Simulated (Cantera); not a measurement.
Charge: 1 mol SiH4, 0.26 mol CH4, 320 mol H2.

Cantera equilibrium calculation (NASA polynomials, part measured and part estimated; ideal gas, pure solids and liquids). Candidate condensed phases: C, C6H6, C7H8, C8H18, Si, SiC; 87 gas species. Mutual solubility and eutectic melting of coexisting phases are not modelled. The numbers say what is thermodynamically allowed, not how fast it happens.

**Question.** What condenses at these points (T in K, P in Pa): (2300, 320); (2300, 100); (1900, 100); (1400, 320); (1200, 3200); (2200, 10000)?

**Answer.** 
| T (K) | P in Pa | condensed phases | Si condensed (%) |
|---|---|---|---|
| 2300 | 320 | gas only | 0.0 |
| 2300 | 100 | gas only | 0.0 |
| 1900 | 100 | SiC | 23.5 |
| 1400 | 320 | Si + SiC | 100.0 |
| 1200 | 3200 | Si + SiC | 100.0 |
| 2200 | 10000 | SiC | 14.7 |
